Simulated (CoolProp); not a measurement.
A single-stage vapour-compression cycle with the fluid: evaporating at 272.15 K (dew point), condensing at 298.15 K (bubble point), superheat 0 K, subcooling 0 K, compressor efficiency 0.7, no pressure losses. The same conditions are run with several fluids, on thermodynamics alone (safety and materials aside).

The numbers come from the reference Helmholtz-energy equation of state of each fluid (CH2F2 (R32): Tillner-Roth 1997; isobutane: Bücker 2006; isobutene: Lemmon 2005; the fluoroketone C6F12O (FK-5-1-12): McLinden 2015; isopentane: Lemmon 2006; R227EA: Lemmon 2016) in CoolProp.

```
fluid                                cooling COP  pressure ratio  discharge temperature (K)  refrigerating effect (kJ/kg)  volumetric capacity (kJ/m³)
-----------------------------------  -----------  --------------  -------------------------  ----------------------------  ---------------------------
CH2F2 (R32)                                 6.30            2.15                      329.1                           270                         5760
isobutane                                   6.53            2.32                      303.8                           294                         1210
isobutene                                   6.62            2.39                      307.2                           326                         1080
the fluoroketone C6F12O (FK-5-1-12)         6.09            3.42                      298.2                          73.3                          123
isopentane                                  6.66            2.78                      302.6                           307                          330
R227EA                                      6.19            2.42                      298.2                          95.1                         1450
```

The compression ends wet for: the fluoroketone C6F12O (FK-5-1-12); R227EA.
